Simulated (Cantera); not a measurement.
Input (Python, Cantera) and output of one run.

```python
import numpy as np
import cantera as ct

gas_names = """
    C CF CF2 CF3 CF4 C2 C2F2 C2F4 C3 C4 C5 F F2
""".split()
cond_names = """
    C(gr)
""".split()


def load(file, names, dense=False):
    # The tables refer to 1 bar. Condensed volumes are neglected.
    table = {s.name: s for s in ct.Species.list_from_file(file)}
    out = []
    for n in names:
        d = dict(table[n].input_data)
        d["thermo"] = dict(d["thermo"], **{"reference-pressure": 1e5})
        if dense:
            d["equation-of-state"] = {"model": "constant-volume", "density": "1e6 g/cm^3"}
        out.append(ct.Species.from_dict(d))
    return out


gas = ct.Solution(thermo="ideal-gas", species=load("nasa_gas.yaml", gas_names))
cond = {s.name: ct.Solution(thermo="fixed-stoichiometry", species=[s], name=s.name)
        for s in load("nasa_condensed.yaml", cond_names, dense=True)}
atoms = {
    'C2F6': {'C': 2, 'F': 6},
    'F2': {'F': 2},
}
top_T = {'C(gr)': 4500}  # K; cautious upper limits of use, not melting points


def equilibrate(T, P, feed):
    n = {}
    for name, mol in feed.items():
        for a, k in atoms[name].items():
            n[a] = n.get(a, 0.0) + k * mol
    gas.TPX = T, P, n
    mass = sum(n.values()) * gas.mean_molecular_weight
    gas.equilibrate("TP")
    valid = [c for c in cond.values() if c.min_temp <= T <= top_T.get(c.name, c.max_temp)]
    mix = ct.Mixture([(gas, mass / gas.mean_molecular_weight)] + [(c, 0.0) for c in valid])
    mix.T, mix.P = T, P
    mix.equilibrate("TP", solver="gibbs", rtol=1e-10, max_steps=50000)
    return mix


results = []
feed = {'C2F6': 1, 'F2': 1.4}  # mol
for P in [1, 5.2, 27, 140, 720, 3700, 19000, 100000]:
    for T in [2175, 2275, 2375, 2475, 2575, 2675, 2775, 2875, 2975, 3075, 3175, 3275, 3375, 3475]:
        mix = equilibrate(T, P, feed)
        results.append((T, P, feed, dict(zip(mix.species_names, mix.species_moles))))

for T, P, feed, n in results:
    print(f"{T:7g} {P:10.4g}  " + (" + ".join(c for c in cond_names if n.get(c, 0) > 1e-12) or "gas only"))
```

Output:

```
   2175          1  C(gr)
   2275          1  C(gr)
   2375          1  C(gr)
   2475          1  C(gr)
   2575          1  gas only
   2675          1  gas only
   2775          1  gas only
   2875          1  gas only
   2975          1  gas only
   3075          1  gas only
   3175          1  gas only
   3275          1  gas only
   3375          1  gas only
   3475          1  gas only
   2175        5.2  C(gr)
   2275        5.2  C(gr)
   2375        5.2  C(gr)
   2475        5.2  C(gr)
   2575        5.2  C(gr)
   2675        5.2  gas only
   2775        5.2  gas only
   2875        5.2  gas only
   2975        5.2  gas only
   3075        5.2  gas only
   3175        5.2  gas only
   3275        5.2  gas only
   3375        5.2  gas only
   3475        5.2  gas only
   2175         27  C(gr)
   2275         27  C(gr)
   2375         27  C(gr)
   2475         27  C(gr)
   2575         27  C(gr)
   2675         27  C(gr)
   2775         27  gas only
   2875         27  gas only
   2975         27  gas only
   3075         27  gas only
   3175         27  gas only
   3275         27  gas only
   3375         27  gas only
   3475         27  gas only
   2175        140  gas only
   2275        140  gas only
   2375        140  C(gr)
   2475        140  C(gr)
   2575        140  C(gr)
   2675        140  C(gr)
   2775        140  C(gr)
   2875        140  gas only
   2975        140  gas only
   3075        140  gas only
   3175        140  gas only
   3275        140  gas only
   3375        140  gas only
   3475        140  gas only
   2175        720  gas only
   2275        720  gas only
   2375        720  gas only
   2475        720  gas only
   2575        720  C(gr)
   2675        720  C(gr)
   2775        720  C(gr)
   2875        720  C(gr)
   2975        720  gas only
   3075        720  gas only
   3175        720  gas only
   3275        720  gas only
   3375        720  gas only
   3475        720  gas only
   2175       3700  gas only
   2275       3700  gas only
   2375       3700  gas only
   2475       3700  gas only
   2575       3700  gas only
   2675       3700  gas only
   2775       3700  gas only
   2875       3700  gas only
   2975       3700  C(gr)
   3075       3700  gas only
   3175       3700  gas only
   3275       3700  gas only
   3375       3700  gas only
   3475       3700  gas only
   2175    1.9e+04  gas only
   2275    1.9e+04  gas only
   2375    1.9e+04  gas only
   2475    1.9e+04  gas only
   2575    1.9e+04  gas only
   2675    1.9e+04  gas only
   2775    1.9e+04  gas only
   2875    1.9e+04  gas only
   2975    1.9e+04  gas only
   3075    1.9e+04  gas only
   3175    1.9e+04  gas only
   3275    1.9e+04  gas only
   3375    1.9e+04  gas only
   3475    1.9e+04  gas only
   2175      1e+05  gas only
   2275      1e+05  gas only
   2375      1e+05  gas only
   2475      1e+05  gas only
   2575      1e+05  gas only
   2675      1e+05  gas only
   2775      1e+05  gas only
   2875      1e+05  gas only
   2975      1e+05  gas only
   3075      1e+05  gas only
   3175      1e+05  gas only
   3275      1e+05  gas only
   3375      1e+05  gas only
   3475      1e+05  gas only
```

Method: chemical equilibrium by Gibbs-energy minimisation in Cantera with the NASA 1993 tables (ideal gas, pure condensed phases). The feed counts by its element totals alone.
